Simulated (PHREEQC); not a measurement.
PHREEQC input (ion-association model, wateq4f.dat):

```
SOLUTION_SPECIES
  PO4-3 + 3H+ = H3PO4  # constants of phreeqc.dat
    -log_k 21.721
    -delta_h -10.1 kJ
SOLUTION 1
  temp 70
  units mmol/kgw
  pH 7 charge
  F 38.59
  Na 0.87
  Si 0.12
  N(-3) 0.24
  P 0.046
END
```

Output (species under 1e-08 mol/kgw left out):

```
Initial solution 1.

-----------------------------Solution composition------------------------------

	Elements           Molality       Moles

	F                 3.859e-02   3.859e-02
	N(-3)             2.400e-04   2.400e-04
	Na                8.700e-04   8.700e-04
	P                 4.600e-05   4.600e-05
	Si                1.200e-04   1.200e-04

----------------------------Description of solution----------------------------

                                       pH  =   2.544      Charge balance
                                       pe  =   4.000
                        Activity of water  =   0.999
                 Ionic strength (mol/kgw)  =   4.295e-03
                       Mass of water (kg)  =   1.000e+00
                 Total alkalinity (eq/kg)  =  -3.753e-02
                       Temperature (°C)  =  70.00
                  Electrical balance (eq)  =  -3.415e-18
 Percent error, 100*(Cat-|An|)/(Cat+|An|)  =  -0.00
                               Iterations  =  13
                                  Total H  = 1.110505e+02
                                  Total O  = 5.550640e+01

----------------------------Distribution of species----------------------------

                                               Log       Log       Log    mole V
   Species          Molality    Activity  Molality  Activity     Gamma  cm³/mol

   H+              3.067e-03   2.859e-03    -2.513    -2.544    -0.031      0.00
   H2O             5.551e+01   9.993e-01     1.744    -0.000     0.000     18.43
F             3.859e-02
   HF              3.252e-02   3.255e-02    -1.488    -1.487     0.000     (0)
   F-              3.420e-03   3.163e-03    -2.466    -2.500    -0.034     (0)
   HF2-            4.870e-04   4.504e-04    -3.312    -3.346    -0.034     (0)
   H2F2            4.786e-04   4.791e-04    -3.320    -3.320     0.000     (0)
   SiF6-2          1.200e-04   8.857e-05    -3.921    -4.053    -0.132     (0)
   NaF             1.463e-06   1.464e-06    -5.835    -5.834     0.000     (0)
N(-3)         2.400e-04
   NH4+            2.400e-04   2.221e-04    -3.620    -3.653    -0.034     (0)
Na            8.700e-04
   Na+             8.685e-04   8.044e-04    -3.061    -3.095    -0.033     (0)
   NaF             1.463e-06   1.464e-06    -5.835    -5.834     0.000     (0)
P             4.600e-05
   H2PO4-          2.837e-05   2.631e-05    -4.547    -4.580    -0.033     (0)
   H3PO4           1.763e-05   1.765e-05    -4.754    -4.753     0.000     (0)
Si            1.200e-04
   SiF6-2          1.200e-04   8.857e-05    -3.921    -4.053    -0.132     (0)
   H4SiO4          3.189e-08   3.192e-08    -7.496    -7.496     0.000     (0)

------------------------------Saturation indices-------------------------------

  Phase               SI** log IAP   log K(343 K,   1 atm)

  Chalcedony       -4.40     -7.50   -3.10  SiO2
  Cristobalite     -4.44     -7.50   -3.06  SiO2
  H2(g)           -13.09    -16.41   -3.32  H2
  H2O(g)           -0.50     -0.00    0.50  H2O
  NH3(g)          -10.15     -9.16    0.98  NH3
  O2(g)           -43.86    -46.95   -3.09  O2
  Quartz           -4.09     -7.50   -3.40  SiO2
  Silicagel        -4.90     -7.50   -2.59  SiO2
  SiO2(a)          -5.11     -7.50   -2.39  SiO2

**For a gas, SI = log10(fugacity). Fugacity = pressure * phi / 1 atm.
  For ideal gases, phi = 1.
```

This is a speciation only: nothing precipitates in the calculation. Species that the database lacks are ignored. H3PO4, which wateq4f.dat lacks, is added to it with the constant of phreeqc.dat. Constants without temperature data keep their 25 °C values here. SiF6-2 is the database's only silicon fluoride. Rows of some solids may be left out of the saturation table. The pe isn't typed and stays at its default of 4, so the indices of metals, sulfur and redox gases mean little. Solids whose constants lack an enthalpy keep their 25 °C log K in the table.
